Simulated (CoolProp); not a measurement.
CHF3 (R23) at 298.15 K and 23.2 MPa is throttled through a valve to 14.3 MPa with no heat exchange. Each further row changes one setting.

The numbers come from the reference Helmholtz-energy equation of state, Penoncello 2003 in CoolProp.

```tsv
case	temperature change (K)	final density (kg/m³)
as stated	-1.7	1040
outlet pressure 4.29 MPa	…	…
outlet pressure 18.6 MPa	-0.6	…
```

Task: Some entries are withheld; supply them.

Result: 
- outlet pressure 4.29 MPa, temperature change (K): -9.4
- outlet pressure 4.29 MPa, final density (kg/m³): 913
- outlet pressure 18.6 MPa, final density (kg/m³): 1080
